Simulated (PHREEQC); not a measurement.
Part of a PHREEQC output (ion-association model, wateq4f.dat) (species under 1e-09 mol/kgw left out):

```
Initial solution 1.

-----------------------------Solution composition------------------------------

	Elements           Molality       Moles

	C(4)              8.200e-02   8.200e-02
	Cs                2.600e-03   2.600e-03
	Na                1.640e-01   1.640e-01
	Si                1.400e-04   1.400e-04

----------------------------Description of solution----------------------------

                                       pH  =  11.455      Charge balance
                                       pe  =   4.000
                        Activity of water  =   0.996
                 Ionic strength (mol/kgw)  =   1.770e-01
                       Mass of water (kg)  =   1.000e+00
                 Total alkalinity (eq/kg)  =   1.666e-01
                       Total CO2 (mol/kg)  =   8.200e-02
                       Temperature (°C)  =  25.00
                  Electrical balance (eq)  =   9.452e-14
 Percent error, 100*(Cat-|An|)/(Cat+|An|)  =   0.00
                               Iterations  =   9
                                  Total H  = 1.110183e+02
                                  Total O  = 5.575674e+01

----------------------------Distribution of species----------------------------

                                               Log       Log       Log    mole V
   Species          Molality    Activity  Molality  Activity     Gamma  cm³/mol

   OH-             3.968e-03   2.844e-03    -2.401    -2.546    -0.145     (0)
   H2O             5.551e+01   9.963e-01     1.744    -0.002     0.000     18.07
C(4)          8.200e-02
   CO3-2           4.546e-02   1.466e-02    -1.342    -1.834    -0.491     (0)
   NaCO3-          3.503e-02   2.640e-02    -1.456    -1.578    -0.123     (0)
   HCO3-           1.455e-03   1.096e-03    -2.837    -2.960    -0.123     (0)
   NaHCO3          5.722e-05   5.960e-05    -4.242    -4.225     0.018     (0)
   CO2             8.328e-09   8.674e-09    -8.079    -8.062     0.018     (0)
Cs            2.600e-03
   Cs+             2.600e-03   1.954e-03    -2.585    -2.709    -0.124     (0)
Na            1.640e-01
   Na+             1.289e-01   9.669e-02    -0.890    -1.015    -0.125     (0)
   NaCO3-          3.503e-02   2.640e-02    -1.456    -1.578    -0.123     (0)
   NaHCO3          5.722e-05   5.960e-05    -4.242    -4.225     0.018     (0)
Si            1.400e-04
   H3SiO4-         1.320e-04   9.605e-05    -3.879    -4.018    -0.138     (0)
   H2SiO4-2        5.778e-06   1.863e-06    -5.238    -5.730    -0.491     (0)
   H4SiO4          2.193e-06   2.284e-06    -5.659    -5.641     0.018     (0)

------------------------------Saturation indices-------------------------------

  Phase               SI** log IAP   log K(298 K,   1 atm)

  Chalcedony       -2.09     -5.64   -3.55  SiO2
  CO2(g)           -6.59     -8.06   -1.47  CO2
  Cristobalite     -2.05     -5.64   -3.59  SiO2
  H2(g)           -30.91    -34.06   -3.15  H2
  H2O(g)           -1.51     -0.00    1.51  H2O
  Nahcolite        -3.43     -3.97   -0.55  NaHCO3
  Natron           -2.57     -3.88   -1.31  Na2CO3:10H2O
  O2(g)           -21.37    -24.26   -2.89  O2
  Quartz           -1.66     -5.64   -3.98  SiO2
  Silicagel        -2.62     -5.64   -3.02  SiO2
  SiO2(a)          -2.93     -5.64   -2.71  SiO2
  Thermonatrite    -3.99     -3.86    0.12  Na2CO3:H2O
  Trona            -7.05     -7.84   -0.80  NaHCO3:Na2CO3:2H2O

**For a gas, SI = log10(fugacity). Fugacity = pressure * phi / 1 atm.
  For ideal gases, phi = 1.
```

### Question
What share of the Si does its main species hold, and what mean charge does dissolved Si carry?

### Answer
H3SiO4- holds 94 % of the Si; over all its species the charge per Si is -1.03.

No solid was allowed to form. Species that the database lacks are ignored. Rows of some solids may be left out of the saturation table. The pe isn't typed and stays at its default of 4, so the indices of metals, sulfur and redox gases mean little.
